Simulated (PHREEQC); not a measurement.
Part of a PHREEQC output (ion-association model, phreeqc.dat) (species under 1e-09 mol/kgw left out):

```
Initial solution 1.

-----------------------------Solution composition------------------------------

	Elements           Molality       Moles

	B                 8.900e-06   8.900e-06
	Ba                2.420e-06   2.420e-06
	Ca                7.040e-04   7.040e-04
	Cl                6.590e-04   6.590e-04
	Fe(3)             1.570e-05   1.570e-05
	K                 5.900e-04   5.900e-04
	Mg                8.020e-04   8.020e-04
	Mn(2)             7.900e-05   7.900e-05
	Na                3.990e-03   3.990e-03
	S(6)              6.350e-03   6.350e-03

----------------------------Description of solution----------------------------

                                       pH  =   2.560
                                       pe  =  10.100
    Specific Conductance (µS/cm,  17°C)  = 1715
                        Density (g/cm³)  =   0.99949
                               Volume (L)  =   1.00132
                        Activity of water  =   1.000
                 Ionic strength (mol/kgw)  =   1.709e-02
                       Mass of water (kg)  =   1.000e+00
                 Total alkalinity (eq/kg)  =  -3.897e-03
                       Temperature (°C)  =  17.00
                  Electrical balance (eq)  =  -1.691e-03
 Percent error, 100*(Cat-|An|)/(Cat+|An|)  =  -7.81
                               Iterations  =   5
                                  Total H  = 1.110163e+02
                                  Total O  = 5.553164e+01

----------------------------Distribution of species----------------------------

                                               Log       Log       Log    mole V
   Species          Molality    Activity  Molality  Activity     Gamma  cm³/mol

   H+              3.073e-03   2.754e-03    -2.512    -2.560    -0.048      0.00
   H2O             5.551e+01   9.997e-01     1.744    -0.000     0.000     18.04
B             8.900e-06
   H3BO3           8.900e-06   8.935e-06    -5.051    -5.049     0.002     38.55
Ba            2.420e-06
   Ba+2            1.260e-06   7.555e-07    -5.900    -6.122    -0.222    -12.96
   BaSO4           1.160e-06   1.165e-06    -5.935    -5.934     0.002     (0)
Ca            7.040e-04
   Ca+2            5.338e-04   3.261e-04    -3.273    -3.487    -0.214    -17.98
   CaSO4           1.671e-04   1.677e-04    -3.777    -3.775     0.002      7.16
   CaHSO4+         3.101e-06   2.729e-06    -5.508    -5.564    -0.056     (0)
Cl            6.590e-04
   Cl-             6.589e-04   5.783e-04    -3.181    -3.238    -0.057     17.86
   MnCl+           1.010e-07   8.913e-08    -6.996    -7.050    -0.054     -5.33
   FeCl+2          8.810e-09   5.347e-09    -8.055    -8.272    -0.217     (0)
Fe(3)         1.570e-05
   FeSO4+          1.266e-05   1.117e-05    -4.898    -4.952    -0.054     (0)
   Fe+3            1.063e-06   3.973e-07    -5.973    -6.401    -0.428     (0)
   FeOH+2          9.456e-07   5.739e-07    -6.024    -6.241    -0.217     (0)
   Fe(SO4)2-       8.276e-07   7.281e-07    -6.082    -6.138    -0.056     (0)
   FeHSO4+2        1.394e-07   8.350e-08    -6.856    -7.078    -0.222     (0)
   Fe(OH)2+        5.712e-08   5.051e-08    -7.243    -7.297    -0.053     (0)
   FeCl+2          8.810e-09   5.347e-09    -8.055    -8.272    -0.217     (0)
K             5.900e-04
   K+              5.792e-04   5.080e-04    -3.237    -3.294    -0.057      8.80
   KSO4-           1.076e-05   9.513e-06    -4.968    -5.022    -0.053     33.94
Mg            8.020e-04
   Mg+2            5.903e-04   3.643e-04    -3.229    -3.439    -0.210    -21.25
   MgSO4           2.117e-04   2.126e-04    -3.674    -3.673     0.002      5.50
Mn(2)         7.900e-05
   Mn+2            6.128e-05   3.783e-05    -4.213    -4.422    -0.209    -19.70
   MnSO4           1.762e-05   1.769e-05    -4.754    -4.752     0.002     26.53
   MnCl+           1.010e-07   8.913e-08    -6.996    -7.050    -0.054     -5.33
Na            3.990e-03
   Na+             3.933e-03   3.468e-03    -2.405    -2.460    -0.055     -1.81
   NaSO4-          5.740e-05   5.075e-05    -4.241    -4.295    -0.053     14.76
S(6)          6.350e-03
   SO4-2           5.076e-03   3.076e-03    -2.294    -2.512    -0.217     13.62
   HSO4-           7.909e-04   6.959e-04    -3.102    -3.157    -0.056     39.73
   MgSO4           2.117e-04   2.126e-04    -3.674    -3.673     0.002      5.50
   CaSO4           1.671e-04   1.677e-04    -3.777    -3.775     0.002      7.16
   NaSO4-          5.740e-05   5.075e-05    -4.241    -4.295    -0.053     14.76
   MnSO4           1.762e-05   1.769e-05    -4.754    -4.752     0.002     26.53
   FeSO4+          1.266e-05   1.117e-05    -4.898    -4.952    -0.054     (0)
   KSO4-           1.076e-05   9.513e-06    -4.968    -5.022    -0.053     33.94
   CaHSO4+         3.101e-06   2.729e-06    -5.508    -5.564    -0.056     (0)
   BaSO4           1.160e-06   1.165e-06    -5.935    -5.934     0.002     (0)
   Fe(SO4)2-       8.276e-07   7.281e-07    -6.082    -6.138    -0.056     (0)
   FeHSO4+2        1.394e-07   8.350e-08    -6.856    -7.078    -0.222     (0)

------------------------------Saturation indices-------------------------------

  Phase               SI** log IAP   log K(290 K,   1 atm)

  Barite            1.29     -8.63   -9.92  BaSO4
  Fe(OH)3(a)       -3.61      1.28    4.89  Fe(OH)3
  Goethite          1.99      1.28   -0.71  FeOOH
  Gypsum           -1.42     -6.00   -4.58  CaSO4:2H2O
  H2(g)           -25.36    -28.43   -3.08  H2
  H2O(g)           -1.71     -0.00    1.71  H2O
  Halite           -7.26     -5.70    1.56  NaCl
  Hausmannite     -35.65     27.41   63.06  Mn3O4
  Hematite          5.94      2.56   -3.38  Fe2O3
  Jarosite-K       -3.58    -12.16   -8.58  KFe3(SO4)2(OH)6
  Manganite       -11.98     13.36   25.34  MnOOH
  O2(g)           -35.33    -38.16   -2.83  O2
  Pyrochroite     -14.50      0.70   15.20  Mn(OH)2
  Pyrolusite      -16.68     26.02   42.70  MnO2:H2O
  Sylvite          -7.39     -6.53    0.86  KCl

**For a gas, SI = log10(fugacity). Fugacity = pressure * phi / 1 atm.
  For ideal gases, phi = 1.
```

What share of the Na does its main species hold, and what mean charge does dissolved Na carry?

Na+ holds 99 % of the Na; over all its species the charge per Na is 0.97.

Precipitation was switched off in this run. Examples of supersaturated solids here: Barite, Hematite (slow to form). Others may be too. Species that the database lacks are ignored. Rows of some solids may be left out of the saturation table. Solids whose constants lack an enthalpy keep their 25 °C log K in the table.
